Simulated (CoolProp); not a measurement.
The fluid at 348.4 K and 1.5 MPa is compressed adiabatically to 2.37 MPa with isentropic efficiency 0.9. The same conditions are run with several fluids, on thermodynamics alone (safety and materials aside).

Model: reference Helmholtz-energy equation of state of each fluid (CH2F2 (R32): Tillner-Roth 1997; R407C: Lemmon 2003; hydrogen chloride: Thol 2018; propylene: Lemmon 2013; CHF3 (R23): Penoncello 2003), in CoolProp. Blends and air are pseudo-pure fits.

Question: Rank CH2F2 (R32), R407C, hydrogen chloride, propylene, CHF3 (R23) by work (kJ/kg), highest first.

Answer: hydrogen chloride (40.7), propylene (30.1), CH2F2 (R32) (26.1), CHF3 (R23) (20.2), R407C (14.7)

| fluid | final temperature (K) | final density (kg/m³) |
|---|---|---|
| CH2F2 (R32) | 382.4 | 44.2 |
| R407C | 371.7 | 81.3 |
| hydrogen chloride | 402.3 | 27.3 |
| propylene | 373.1 | 39.6 |
| CHF3 (R23) | 377.2 | 57.5 |
